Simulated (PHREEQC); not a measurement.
A solution holds 0.0072 mol MgCl2, 0.00053 mol Na2HPO4 and 0.004 mol KCl per kg of water, at 30 °C. Closed to the air; pH follows from the charge balance.

Model: ion-association model, wateq4f.dat, run in PHREEQC.

| quantity | before | after |
|---|---|---|
| pH | 7.66 | 7.97 |
| MgHPO4 (mol/kgw) | 0.000283 | 1.21e-5 |
| HPO4-2 (mol/kgw) | 0.000166 | 3.30e-5 |
| MgPO4- (mol/kgw) | 3.91e-5 | 3.07e-6 |
| H2PO4- (mol/kgw) | 3.61e-5 | 4.70e-6 |
| SI of Brucite (Mg(OH)2) | -3.61 | -3.83 |
| SI of Halite (NaCl) | -6.44 | -8.35 |

Which change was made?
A) diluted 10-fold with water
B) diluted 2-fold with water
C) KCl left out
D) diluted 5-fold with water

A, diluted 10-fold with water

This is a speciation only: nothing precipitates in the calculation. H3PO4, which wateq4f.dat lacks, is added to it with the constant of phreeqc.dat.
